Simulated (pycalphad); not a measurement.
All values are pycalphad results on the COST 507 light-alloy database (1999) (1 atm), not direct measurements. The data set is of 1999 and partly superseded. Phase fractions are per mole of atoms. Kinetics are ignored, which matters at the lower temperatures.

Q: Give the equilibrium state of Mg-3.086Cu-4.002Si (wt.%) at 400 K.

A: 
```
T = 400.00 K, P = 101325 Pa, N = 1 mol of atoms
G = -15804 J/mol, H = -97 J/mol, S = 39.27 J/(mol K)  (SER reference)
chemical potentials (J/mol): Mg -13466, Cu -41524, Si -69772
phase             fraction      x(Mg)      x(Cu)      x(Si)
HCP_A3              0.8572     1.0000   3.09e-07    2.9e-13
MG2SI               0.1065     0.6667       none     0.3333
CUMG2               0.0363     0.6667     0.3333       none
```

Q: Give the equilibrium state of Mg-3.086Cu-4.002Si (wt.%) at 900 K.

A: liquid, fraction 0.774, with 4.0 Cu, 1.6 Si wt.%; hcp, fraction 0.152, with 0.02 Cu, <0.01 Si wt.%; MG2SI, fraction 0.074, with no Cu, 36.6 Si wt.%.

Database names, with the compositions (at.%) that they take in these runs: MG2SI: Mg 67 Si 33; CUMG2: Mg 67 Cu 33. HCP_A3 is hcp. An entry "none" or "no" means that the model of the phase leaves that element out.
